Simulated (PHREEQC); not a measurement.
Part of a PHREEQC output (ion-association model, wateq4f.dat) (species under 1e-09 mol/kgw left out):

```
Initial solution 1.

-----------------------------Solution composition------------------------------

	Elements           Molality       Moles

	F                 9.560e-02   9.560e-02
	S(6)              4.500e-03   4.500e-03
	Tma               9.100e-02   9.100e-02

----------------------------Description of solution----------------------------

                                       pH  =   3.917      Charge balance
                                       pe  =   4.000
                        Activity of water  =   0.997
                 Ionic strength (mol/kgw)  =   9.562e-02
                       Mass of water (kg)  =   1.000e+00
                 Total alkalinity (eq/kg)  =  -1.360e-02
                       Temperature (°C)  =  20.00
                  Electrical balance (eq)  =  -7.494e-15
 Percent error, 100*(Cat-|An|)/(Cat+|An|)  =  -0.00
                               Iterations  =   9
                                  Total H  = 1.110260e+02
                                  Total O  = 5.552422e+01

----------------------------Distribution of species----------------------------

                                               Log       Log       Log    mole V
   Species          Molality    Activity  Molality  Activity     Gamma  cm³/mol

   H+              1.462e-04   1.211e-04    -3.835    -3.917    -0.082      0.00
   H2O             5.551e+01   9.968e-01     1.744    -0.001     0.000     18.05
F             9.560e-02
   F-              7.923e-02   6.073e-02    -1.101    -1.217    -0.115     (0)
   HF              9.869e-03   1.009e-02    -2.006    -1.996     0.010     (0)
   HF2-            2.941e-03   2.255e-03    -2.531    -2.647    -0.115     (0)
   H2F2            3.101e-04   3.170e-04    -3.509    -3.499     0.010     (0)
S(6)          4.500e-03
   SO4-2           4.477e-03   1.706e-03    -2.349    -2.768    -0.419     (0)
   HSO4-           2.311e-05   1.805e-05    -4.636    -4.744    -0.107     (0)
Tma           9.100e-02
   Tma+            9.100e-02   7.043e-02    -1.041    -1.152    -0.111     (0)

------------------------------Saturation indices-------------------------------

  Phase               SI** log IAP   log K(293 K,   1 atm)

  H2(g)           -15.83    -18.96   -3.13  H2
  H2O(g)           -1.64     -0.00    1.64  H2O
  O2(g)           -53.25    -56.10   -2.85  O2

**For a gas, SI = log10(fugacity). Fugacity = pressure * phi / 1 atm.
  For ideal gases, phi = 1.
```

Question: What share of the F does its main species hold, and what mean charge does dissolved F carry?

Answer: F- holds 83 % of the F; over all its species the charge per F is -0.86.

This is a speciation only: nothing precipitates in the calculation. (CH3)4N+ isn't in the database: it is added as a free cation with an ion size of 4 Å. Rows of some solids may be left out of the saturation table. The pe isn't typed and stays at its default of 4, so the indices of metals, sulfur and redox gases mean little.
